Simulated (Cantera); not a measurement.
Input (Python, Cantera) and output of one run.

```python
import numpy as np
import cantera as ct

gas_names = """
    NO2 CrO3
""".split()
cond_names = """
    Cr2N(s) CrN(s)
""".split()


# ... load() reads the species with a 1 bar reference pressure and builds the phases ...
species = {s.name: s for s in load("nasa_gas.yaml", gas_names) + load("nasa_condensed.yaml", cond_names)}
# Each term lists the table entries of one substance; the one whose range holds T is used.
reactions = {
    '5 Cr2N + 3 NO2(g) = 2 CrO3(g) + 8 CrN':
        [(-5, ['Cr2N(s)']), (-3, ['NO2']), (2, ['CrO3']), (8, ['CrN(s)'])],
}


def pick(names, T):
    return next(species[n] for n in names if species[n].thermo.min_temp <= T <= species[n].thermo.max_temp)


results = []
for label, terms in reactions.items():
    print(label)
    print("     T/K   dH/kJ  dS/(J/K)   dG/kJ   log10 K")
    for T in [300, 1098, 1148, 1198, 1248, 1298, 1348, 1398, 1448, 1498, 1548]:
        used = [(nu, pick(names, T)) for nu, names in terms]
        dH = sum(nu * s.thermo.h(T) for nu, s in used) / 1e6
        dS = sum(nu * s.thermo.s(T) for nu, s in used) / 1e3
        dG = dH - T * dS / 1e3
        logK = -dG * 1e6 / (ct.gas_constant * T * np.log(10))
        results.append((label, T, dH, dS, dG, logK, [s.name for _, s in used]))
        print(f"{T:8g} {dH:8.1f} {dS:8.1f} {dG:8.1f} {logK:8.2f}")
```

It prints:

```
5 Cr2N + 3 NO2(g) = 2 CrO3(g) + 8 CrN
     T/K   dH/kJ  dS/(J/K)   dG/kJ   log10 K
     300   -998.9   -214.5   -934.5   162.71
    1098   -996.6   -197.5   -779.8    37.10
    1148   -998.7   -199.3   -769.9    35.03
    1198  -1001.0   -201.3   -759.9    33.13
    1248  -1003.6   -203.4   -749.7    31.38
    1298  -1006.4   -205.6   -739.5    29.76
    1348  -1009.4   -207.9   -729.2    28.26
    1398  -1012.6   -210.2   -718.7    26.85
    1448  -1016.1   -212.7   -708.2    25.55
    1498  -1019.8   -215.2   -697.5    24.32
    1548  -1023.8   -217.8   -686.6    23.17
```

Source: NASA polynomial tables (part measured, part estimated), evaluated in Cantera. Condensed species are held in their standard states even where they would react or evaporate.
